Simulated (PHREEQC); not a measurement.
Make-up at 25 °C: 0.014 mol FeSO4, 0.015 mol CaCl2, 0.00061 mol NaF and 0.0082 mol Na2SO4 per kg of water. Closed to the air; pH follows from the charge balance.

Computed with PHREEQC (ion-association model, phreeqc.dat).

Task: Give the saturation index SI = log(IAP/K) of Halite (NaCl), Fluorite (CaF2), Gypsum (CaSO4:2H2O), Melanterite (FeSO4:7H2O), before anything precipitates. Which could form?

Result: Halite -5.09; Fluorite +1.54; Gypsum -0.06; Melanterite -2.46. Supersaturated: Fluorite. (pH 6.10.)

Fluoro complexes past AlF4- and FeF3 are missing from the database.

A positive SI says that a solid can form, not how fast.
